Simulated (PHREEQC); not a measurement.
1.2 mol of Quartz (SiO2) reacts with 1 kg of water at 25 °C by the database's rate law, with 39 m² per mol, salt factor 1. Oxygen is held at 0.21 atm. The system is closed to CO2. Precipitation was switched off in this run.

Model: ion-association model, phreeqc.dat, run in PHREEQC.

| time (s) | pH | dissolved Si (mol/kgw) | SI of Quartz |
|---|---|---|---|
| 6250000 | 6.98 | 5.78e-6 | -1.26 |
| 1.25e7 | 6.96 | 1.12e-5 | -0.97 |
| 1.88e7 | 6.95 | 1.64e-5 | -0.81 |
| 2.50e7 | ? | 2.13e-5 | -0.69 |
| 3.12e7 | ? | 2.59e-5 | -0.61 |
| 3.75e7 | ? | 3.02e-5 | -0.54 |
| 4.38e7 | 6.91 | 3.43e-5 | -0.48 |
| 5.00e7 | ? | 3.82e-5 | -0.44 |
| 5.62e7 | 6.89 | 4.19e-5 | -0.40 |
| 6.25e7 | 6.89 | 4.53e-5 | -0.36 |
| 6.88e7 | 6.88 | 4.86e-5 | -0.33 |
| 7.50e7 | 6.88 | 5.17e-5 | -0.31 |
| 8.12e7 | 6.87 | 5.46e-5 | -0.28 |
| 8.75e7 | 6.87 | 5.74e-5 | -0.26 |
| 9.38e7 | 6.86 | 6.00e-5 | -0.24 |
| 1.00e8 | 6.86 | 6.25e-5 | -0.22 |

Q: Fill in the missing entries.

A: 
- 2.50e7, pH: 6.94
- 3.12e7, pH: 6.93
- 3.75e7, pH: 6.92
- 5.00e7, pH: 6.90
